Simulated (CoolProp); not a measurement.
A single-stage vapour-compression cycle with the fluid: evaporating at 316.15 K (dew point), condensing at 339.15 K (bubble point), superheat 2 K, subcooling 5 K, compressor efficiency 0.75, no pressure losses. The same conditions are run with several fluids, on thermodynamics alone (safety and materials aside).

Model: reference Helmholtz-energy equation of state of each fluid (R22: Kamei 1995; R113: Marx 1992; R245fa: Akasaka 2015; R1234ze(Z): Akasaka 2019; CF3OCH3 (HFE-143m): Akasaka 2012; chloromethane (R40): Thol 2014), in CoolProp.

```tsv
fluid	cooling COP	pressure ratio	discharge temperature (K)	refrigerating effect (kJ/kg)	volumetric capacity (kJ/m³)
R22	8.63	1.67	353.6	140	9860
R113	9.77	2.07	339.8	130	830
R245fa	9.55	1.98	340.9	157	2400
R1234ze(Z)	9.59	1.91	344.3	172	2630
CF3OCH3 (HFE-143m)	8.92	1.74	344.2	134	6060
chloromethane (R40)	9.42	1.73	363.4	322	6780
```
